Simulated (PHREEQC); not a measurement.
0.35 g of hydrous ferric oxide (600 m²/g; 0.2 weak and 0.005 strong sites per Fe, Dzombak-Morel constants, diffuse double layer) in 1 kg of water with 0.001 mol/kgw of an inert sodium salt and 4.6e-06 mol/kgw CdCl2, at 25 °C; the pH is set by adding NaOH or the inert anion's acid. Oxygen is held at 0.21 atm. CO2 from the air is kept out. No solid was allowed to form.

Model: ion-association model, wateq4f.dat, run in PHREEQC.

```tsv
pH	Cd sorbed (%)	surface charge σ (C/m²)	surface potential ψ (mV)
3	0.0	0.258	232
3.5	0.0	0.180	(withheld)
4	0.0	0.121	209
5	0.5	0.051	169
5.5	(withheld)	0.032	145
6	(withheld)	0.019	119
6.5	(withheld)	(withheld)	92
7	96.1	(withheld)	(withheld)
8	100.0	(withheld)	7
8.5	100.0	-0.002	-22
9	100.0	-0.004	-51
```

Problem. Fill in the missing entries.

Solution. 
- 3.5, surface potential ψ (mV): 224
- 5.5, Cd sorbed (%): 4.1
- 6, Cd sorbed (%): 26.1
- 6.5, Cd sorbed (%): 73.9
- 6.5, surface charge σ (C/m²): 0.011
- 7, surface charge σ (C/m²): 0.006
- 7, surface potential ψ (mV): 64
- 8, surface charge σ (C/m²): 0.001

Species that the database lacks are ignored. The oxide is taken as insoluble; below pH 4 it would dissolve.
